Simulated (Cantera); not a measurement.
Feed: 1 mol acetone, 2.1 mol H2, at 1575 °C and 6.30 mbar.

Cantera equilibrium calculation (NASA polynomials, part measured and part estimated; ideal gas, pure solids and liquids). Candidate condensed phases: C, C6H6, C7H8, C8H18, H2O; 110 gas species. The feed counts by its element totals alone. Rates play no part.

Base state: H2 0.830, CO 0.163, H 0.00609, C2H2 (acetylene) 0.000214 (mole fractions); condensed: C(graphite).

Question: What changes in the equilibrium state with this change: pressure from 6.30 mbar to 0.820 bar?

Answer: 
```csv
species,before,after
H2,0.830,0.835
CO,0.163,0.164
H,0.00609,0.000535
CH4,2.86e-6,0.000377
H2O,1.93e-7,2.54e-5
C2H2 (acetylene),0.000214,0.000215
"C(graphite), mol",2.00,2.00
```
